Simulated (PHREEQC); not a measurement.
Part of a PHREEQC output (ion-association model, phreeqc.dat) (species under 1e-09 mol/kgw left out):

```
Initial solution 1.

-----------------------------Solution composition------------------------------

	Elements           Molality       Moles

	C(4)              1.500e-03   1.500e-03
	N(-3)             1.500e-03   1.500e-03

----------------------------Description of solution----------------------------

                                       pH  =   7.752      Charge balance
                                       pe  =   4.000
    Specific Conductance (µS/cm,  25°C)  = 168
                        Density (g/cm³)  =   1.00153
                               Volume (L)  =   0.99859
                        Activity of water  =   1.000
                 Ionic strength (mol/kgw)  =   1.461e-03
                       Mass of water (kg)  =   1.000e+00
                 Total alkalinity (eq/kg)  =   1.500e-03
                       Total CO2 (mol/kg)  =   1.500e-03
                       Temperature (°C)  =  25.00
                           Pressure (atm)  = 100.00
                  Electrical balance (eq)  =  -1.477e-19
 Percent error, 100*(Cat-|An|)/(Cat+|An|)  =  -0.00
                               Iterations  =   5
                                  Total H  = 1.110198e+02
                                  Total O  = 5.551067e+01

----------------------------Distribution of species----------------------------

                                               Log       Log       Log    mole V
   Species          Molality    Activity  Molality  Activity     Gamma  cm³/mol

   OH-             6.523e-07   6.249e-07    -6.186    -6.204    -0.019     -3.74
   H+              1.841e-08   1.768e-08    -7.735    -7.752    -0.017      0.00
   H2O             5.551e+01   9.999e-01     1.744    -0.000     0.000     17.99
C(4)          1.500e-03
   HCO3-           1.446e-03   1.387e-03    -2.840    -2.858    -0.018     24.78
   CO2             4.929e-05   4.931e-05    -4.307    -4.307     0.000     34.39
   CO3-2           4.891e-06   4.137e-06    -5.311    -5.383    -0.073     -4.36
N(-3)         1.500e-03
   NH4+            1.456e-03   1.395e-03    -2.837    -2.856    -0.019     18.14
   NH3             4.377e-05   4.378e-05    -4.359    -4.359     0.000     24.58

------------------------------Saturation indices-------------------------------

  Phase               SI** log IAP   log K(298 K, 100 atm)

  CO2(g)           -2.78     -4.31   -1.53  CO2
  H2(g)           -23.55    -26.71   -3.15  H2
  H2O(g)           -1.47     -0.00    1.47  H2O
  NH3(g)           -6.11     -4.36    1.75  NH3
  O2(g)           -36.11    -39.06   -2.95  O2

**For a gas, SI = log10(fugacity). Fugacity = pressure * phi / 1 atm.
  For ideal gases, phi = 1.
```

Question: What share of the C does its main species hold, and what mean charge does dissolved C carry?

Answer: HCO3- holds 96 % of the C; over all its species the charge per C is -0.97.

Precipitation was switched off in this run. Under pressure, the constants of complexes without a molar volume in the database are unreliable. Rows of some solids may be left out of the saturation table. The pe isn't typed and stays at its default of 4, so the indices of metals, sulfur and redox gases mean little. Solids without a molar volume get a wrong pressure term in the table.
